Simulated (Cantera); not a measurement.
A closed system holds: 1 mol SiC, 0.011 mol CO2, 830 mol N2, at 0.250 bar.

Method: chemical equilibrium by Gibbs-energy minimisation in Cantera with the NASA 1993 tables (ideal gas, pure condensed phases). Candidate condensed phases: C, Si, SiC, SiO2, Si2N2O, Si3N4; 34 gas species. N2 is the only nitrogen source here; it is nearly inert below about 1500 K, so the nitride shown seldom forms there in practice. Mutual solubility and eutectic melting of coexisting phases are not modelled. The tables' values for SiN are old estimates; treat these amounts as uncertain. Kinetics and transport are ignored.

log p: log10 of the partial pressure in bar; n: condensed amount in mol.

| T (K) | log p N2 | log p Si | log p CO | log p SiN | log p SiC2 | n C(graphite) | n Si2N2O(s) | n Si3N4(s) | n SiC(s) |
|---|---|---|---|---|---|---|---|---|---|
| 975 | -0.60 | <-12 | -10.43 | <-12 | <-12 | 1.01 | 0.0220 | 0.319 | 0 |
| 1125 | -0.60 | <-12 | -8.07 | <-12 | <-12 | 1.01 | 0.0220 | 0.319 | 0 |
| 1275 | -0.60 | <-12 | -6.27 | <-12 | <-12 | 1.01 | 0.0202 | 0.320 | 0 |
| 1425 | -0.60 | ? | -5.18 | -11.77 | <-12 | 0.989 | 0 | 0.333 | 0 |
| 1575 | -0.60 | ? | -5.18 | -9.64 | -11.81 | 0.989 | 0 | 0.333 | 0 |
| 1725 | -0.60 | ? | -5.19 | -7.89 | -10.24 | 0 | 0 | 0.00314 | 0.990 |
| 1875 | -0.60 | ? | -5.23 | -6.61 | -8.82 | 0 | 0 | 0 | 0.992 |
| 2025 | -0.60 | ? | -5.18 | -6.32 | -6.84 | 0 | 0 | 0 | 0.984 |
| 2175 | -0.60 | ? | -5.18 | -5.59 | -5.60 | 0.0708 | 0 | 0 | 0.875 |

### Question
Fill in the missing entries.

### Answer

- 1425, log p Si: -11.72
- 1575, log p Si: -9.32
- 1725, log p Si: -7.33
- 1875, log p Si: -5.87
- 2025, log p Si: -5.41
- 2175, log p Si: -4.54
